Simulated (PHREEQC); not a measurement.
NaOH is added in steps, without added water, to 1 kg of water holding 27 mmol/kgw HF, 53 mmol/kgw (CH3)4NF and 4.8 mmol/kgw H3PO4, at 85 °C. Oxygen alone is held at its pressure in air (log pO2 = -0.68). No CO2 enters from the air. No solid was allowed to form.

Base run: PHREEQC, ion-association model, phreeqc.dat. Each further column changes one thing. The table gives HPO4-2 (mol/kgw).

```json
[
 {"NaOH added (mol)": "0", "base": "4.68e-6", "Debye-Hückel limiting law": "5.73e-6", "metal-ligand complexes left out": "4.68e-6", "all activity coefficients set to 1": "…", "database wateq4f.dat": "4.74e-6"},
 {"NaOH added (mol)": "0.002925", "base": "5.63e-6", "Debye-Hückel limiting law": "6.96e-6", "metal-ligand complexes left out": "5.63e-6", "all activity coefficients set to 1": "3.68e-6", "database wateq4f.dat": "5.69e-6"},
 {"NaOH added (mol)": "0.00585", "base": "6.81e-6", "Debye-Hückel limiting law": "8.50e-6", "metal-ligand complexes left out": "6.83e-6", "all activity coefficients set to 1": "4.43e-6", "database wateq4f.dat": "6.89e-6"},
 {"NaOH added (mol)": "0.008775", "base": "8.33e-6", "Debye-Hückel limiting law": "1.05e-5", "metal-ligand complexes left out": "8.36e-6", "all activity coefficients set to 1": "…", "database wateq4f.dat": "8.41e-6"},
 {"NaOH added (mol)": "0.0117", "base": "1.03e-5", "Debye-Hückel limiting law": "1.31e-5", "metal-ligand complexes left out": "1.04e-5", "all activity coefficients set to 1": "6.61e-6", "database wateq4f.dat": "1.04e-5"},
 {"NaOH added (mol)": "0.01463", "base": "1.30e-5", "Debye-Hückel limiting law": "…", "metal-ligand complexes left out": "1.31e-5", "all activity coefficients set to 1": "8.29e-6", "database wateq4f.dat": "1.31e-5"},
 {"NaOH added (mol)": "0.01755", "base": "1.68e-5", "Debye-Hückel limiting law": "2.17e-5", "metal-ligand complexes left out": "1.70e-5", "all activity coefficients set to 1": "…", "database wateq4f.dat": "1.70e-5"},
 {"NaOH added (mol)": "0.02145", "base": "2.53e-5", "Debye-Hückel limiting law": "3.31e-5", "metal-ligand complexes left out": "2.56e-5", "all activity coefficients set to 1": "1.60e-5", "database wateq4f.dat": "2.55e-5"},
 {"NaOH added (mol)": "0.02438", "base": "3.76e-5", "Debye-Hückel limiting law": "4.94e-5", "metal-ligand complexes left out": "3.80e-5", "all activity coefficients set to 1": "2.36e-5", "database wateq4f.dat": "3.78e-5"},
 {"NaOH added (mol)": "0.0273", "base": "6.51e-5", "Debye-Hückel limiting law": "8.60e-5", "metal-ligand complexes left out": "6.59e-5", "all activity coefficients set to 1": "4.08e-5", "database wateq4f.dat": "6.55e-5"},
 {"NaOH added (mol)": "0.03022", "base": "0.000176", "Debye-Hückel limiting law": "…", "metal-ligand complexes left out": "0.000178", "all activity coefficients set to 1": "0.000114", "database wateq4f.dat": "0.000177"},
 {"NaOH added (mol)": "0.03315", "base": "0.00147", "Debye-Hückel limiting law": "0.00153", "metal-ligand complexes left out": "0.00150", "all activity coefficients set to 1": "0.00137", "database wateq4f.dat": "0.00147"},
 {"NaOH added (mol)": "0.03608", "base": "0.00416", "Debye-Hückel limiting law": "0.00421", "metal-ligand complexes left out": "0.00426", "all activity coefficients set to 1": "0.00398", "database wateq4f.dat": "0.00417"},
 {"NaOH added (mol)": "0.039", "base": "0.00454", "Debye-Hückel limiting law": "0.00453", "metal-ligand complexes left out": "0.00465", "all activity coefficients set to 1": "0.00443", "database wateq4f.dat": "0.00456"}
]
```

Problem. Some entries are withheld; supply them.

Solution. 
- 0, all activity coefficients set to 1: 3.08e-6
- 0.008775, all activity coefficients set to 1: 5.38e-6
- 0.01463, Debye-Hückel limiting law: 1.66e-5
- 0.01755, all activity coefficients set to 1: 1.07e-5
- 0.03022, Debye-Hückel limiting law: 0.000227

(CH3)4N+ isn't in the database: it is added as a free cation with an ion size of 4 Å. Away from 25 °C the constants follow the database's enthalpies or fits; those with neither stay at their 25 °C values. H3PO4, which wateq4f.dat lacks, is added to it with the constant of phreeqc.dat. phreeqc.dat and wateq4f.dat share most of their constants, so their agreement is no independent check.
